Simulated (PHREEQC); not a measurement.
Solution (41 °C): 18 mmol/kgw HF, 0.91 mmol/kgw CsF, 53 mmol/kgw (NH4)2SiF6 and 0.056 mmol/kgw HCl. Closed to the air; pH follows from the charge balance.

Computed with PHREEQC (ion-association model, wateq4f.dat).

Q: Give the saturation index SI = log(IAP/K) of Quartz (SiO2), Chalcedony (SiO2), SiO2(a) (SiO2), before anything precipitates. Which could form?

A: Quartz -1.92; Chalcedony -2.30; SiO2(a) -3.09. All of them are undersaturated. (pH 2.58.)

Away from 25 °C the constants follow the database's enthalpies or fits; those with neither stay at their 25 °C values. SiF6-2 is the database's only silicon fluoride.
